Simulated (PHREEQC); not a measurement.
Part of a PHREEQC output (ion-association model, wateq4f.dat) (species under 1e-09 mol/kgw left out):

```
Initial solution 1.

-----------------------------Solution composition------------------------------

	Elements           Molality       Moles

	Ca                1.100e-03   1.100e-03
	Cl                2.200e-04   2.200e-04
	Na                5.822e-02   5.822e-02
	S(6)              3.010e-02   3.010e-02

----------------------------Description of solution----------------------------

                                       pH  =   7.143      Charge balance
                                       pe  =   4.000
                        Activity of water  =   0.999
                 Ionic strength (mol/kgw)  =   8.380e-02
                       Mass of water (kg)  =   1.000e+00
                 Total alkalinity (eq/kg)  =   7.669e-19
                       Temperature (°C)  =  25.00
                  Electrical balance (eq)  =   6.939e-18
 Percent error, 100*(Cat-|An|)/(Cat+|An|)  =   0.00
                               Iterations  =   5
                                  Total H  = 1.110124e+02
                                  Total O  = 5.562662e+01

----------------------------Distribution of species----------------------------

                                               Log       Log       Log    mole V
   Species          Molality    Activity  Molality  Activity     Gamma  cm³/mol

   OH-             1.794e-07   1.390e-07    -6.746    -6.857    -0.111     (0)
   H+              8.636e-08   7.190e-08    -7.064    -7.143    -0.080      0.00
   H2O             5.551e+01   9.985e-01     1.744    -0.001     0.000     18.07
Ca            1.100e-03
   Ca+2            5.955e-04   2.446e-04    -3.225    -3.612    -0.386     (0)
   CaSO4           5.045e-04   5.143e-04    -3.297    -3.289     0.008     (0)
Cl            2.200e-04
   Cl-             2.200e-04   1.710e-04    -3.658    -3.767    -0.110     (0)
Na            5.822e-02
   Na+             5.532e-02   4.387e-02    -1.257    -1.358    -0.101     (0)
   NaSO4-          2.901e-03   2.317e-03    -2.537    -2.635    -0.098     (0)
S(6)          3.010e-02
   SO4-2           2.669e-02   1.054e-02    -1.574    -1.977    -0.404     (0)
   NaSO4-          2.901e-03   2.317e-03    -2.537    -2.635    -0.098     (0)
   CaSO4           5.045e-04   5.143e-04    -3.297    -3.289     0.008     (0)
   HSO4-           9.348e-08   7.368e-08    -7.029    -7.133    -0.103     (0)

------------------------------Saturation indices-------------------------------

  Phase               SI** log IAP   log K(298 K,   1 atm)

  Gypsum           -1.01     -5.59   -4.58  CaSO4:2H2O
  H2(g)           -22.29    -25.44   -3.15  H2
  H2O(g)           -1.51     -0.00    1.51  H2O
  Halite           -6.71     -5.12    1.58  NaCl
  Mirabilite       -3.59     -4.70   -1.11  Na2SO4:10H2O
  O2(g)           -38.62    -41.51   -2.89  O2
  Portlandite     -12.13     10.67   22.80  Ca(OH)2
  Thenardite       -4.51     -4.69   -0.18  Na2SO4

**For a gas, SI = log10(fugacity). Fugacity = pressure * phi / 1 atm.
  For ideal gases, phi = 1.
```

Problem. What share of the S does its main species hold, and what mean charge does dissolved S carry?

Solution. SO4-2 holds 89 % of the S; over all its species the charge per S is -1.87.

Precipitation was switched off in this run. Species that the database lacks are ignored. Rows of some solids may be left out of the saturation table. The pe isn't typed and stays at its default of 4, so the indices of metals, sulfur and redox gases mean little.
